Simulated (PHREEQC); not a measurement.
Part of a PHREEQC output (ion-association model, wateq4f.dat) (species under 1e-09 mol/kgw left out):

```
Initial solution 1.

-----------------------------Solution composition------------------------------

	Elements           Molality       Moles

	Cu(2)             1.000e-03   1.000e-03
	F                 2.600e-02   2.600e-02
	S(6)              1.000e-03   1.000e-03
	Tma               5.200e-04   5.200e-04

----------------------------Description of solution----------------------------

                                       pH  =   2.462      Charge balance
                                       pe  =   4.000
                        Activity of water  =   0.999
                 Ionic strength (mol/kgw)  =   7.717e-03
                       Mass of water (kg)  =   1.000e+00
                 Total alkalinity (eq/kg)  =  -2.548e-02
                       Temperature (°C)  =  25.00
                  Electrical balance (eq)  =  -5.529e-18
 Percent error, 100*(Cat-|An|)/(Cat+|An|)  =  -0.00
                               Iterations  =   9
                                  Total H  = 1.110379e+02
                                  Total O  = 5.551022e+01

----------------------------Distribution of species----------------------------

                                               Log       Log       Log    mole V
   Species          Molality    Activity  Molality  Activity     Gamma  cm³/mol

   H+              3.744e-03   3.450e-03    -2.427    -2.462    -0.036      0.00
   H2O             5.551e+01   9.995e-01     1.744    -0.000     0.000     18.07
Cu(2)         1.000e-03
   Cu+2            8.875e-04   6.243e-04    -3.052    -3.205    -0.153     (0)
   CuSO4           6.593e-05   6.605e-05    -4.181    -4.180     0.001     (0)
   CuF+            4.655e-05   4.245e-05    -4.332    -4.372    -0.040     (0)
   CuOH+           1.984e-09   1.809e-09    -8.702    -8.743    -0.040     (0)
F             2.600e-02
   HF              1.930e-02   1.933e-02    -1.715    -1.714     0.001     (0)
   F-              4.104e-03   3.737e-03    -2.387    -2.428    -0.041     (0)
   H2F2            9.721e-04   9.738e-04    -3.012    -3.012     0.001     (0)
   HF2-            3.044e-04   2.771e-04    -3.517    -3.557    -0.041     (0)
   CuF+            4.655e-05   4.245e-05    -4.332    -4.372    -0.040     (0)
S(6)          1.000e-03
   SO4-2           7.437e-04   5.181e-04    -3.129    -3.286    -0.157     (0)
   HSO4-           1.904e-04   1.738e-04    -3.720    -3.760    -0.040     (0)
   CuSO4           6.593e-05   6.605e-05    -4.181    -4.180     0.001     (0)
Tma           5.200e-04
   Tma+            5.200e-04   4.741e-04    -3.284    -3.324    -0.040     (0)

------------------------------Saturation indices-------------------------------

  Phase               SI** log IAP   log K(298 K,   1 atm)

  Antlerite       -11.34     -3.05    8.29  Cu3(OH)4SO4
  Brochantite     -16.67     -1.33   15.34  Cu4(OH)6SO4
  Chalcanthite     -3.85     -6.49   -2.64  CuSO4:5H2O
  Cu(OH)2          -6.92      1.72    8.64  Cu(OH)2
  CuF2             -7.44     -8.06   -0.62  CuF2
  CuF2:2H2O        -3.51     -8.06   -4.55  CuF2:2H2O
  CuOCuSO4        -16.30     -4.77   11.53  CuO:CuSO4
  CuSO4            -9.50     -6.49    3.01  CuSO4
  H2(g)           -12.92    -16.07   -3.15  H2
  H2O(g)           -1.51     -0.00    1.51  H2O
  Langite         -18.12     -1.33   16.79  Cu4(OH)6SO4:H2O
  O2(g)           -57.34    -60.23   -2.89  O2
  Tenorite         -5.90      1.72    7.62  CuO

**For a gas, SI = log10(fugacity). Fugacity = pressure * phi / 1 atm.
  For ideal gases, phi = 1.
```

Problem. What share of the Cu does its main species hold, and what mean charge does dissolved Cu carry?

Solution. Cu+2 holds 89 % of the Cu; over all its species the charge per Cu is 1.82.

Precipitation was switched off in this run. Complexes and solids missing from the database can't appear. (CH3)4N+ isn't in the database: it is added as a free cation with an ion size of 4 Å. wateq4f.dat counts part of the HF as a dimer, H2F2, which phreeqc.dat doesn't know; its constant is uncertain. Rows of some solids may be left out of the saturation table. The pe isn't typed and stays at its default of 4, so the indices of metals, sulfur and redox gases mean little.
